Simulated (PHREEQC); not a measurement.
A solution holds 1.5 mmol/kgw Pb(NO3)2 and 70 mmol/kgw Fe(NO3)3, at 35 °C. Closed to the air; pH follows from the charge balance.

The numbers come from PHREEQC with the ion-association model, phreeqc.dat.

Give the saturation index SI = log(IAP/K) of Hematite (Fe2O3), Goethite (FeOOH), before anything precipitates. Which could form?

Hematite +9.67; Goethite +3.81. Supersaturated: Hematite, Goethite. (pH 1.63.)

A positive SI says that a solid can form, not how fast.
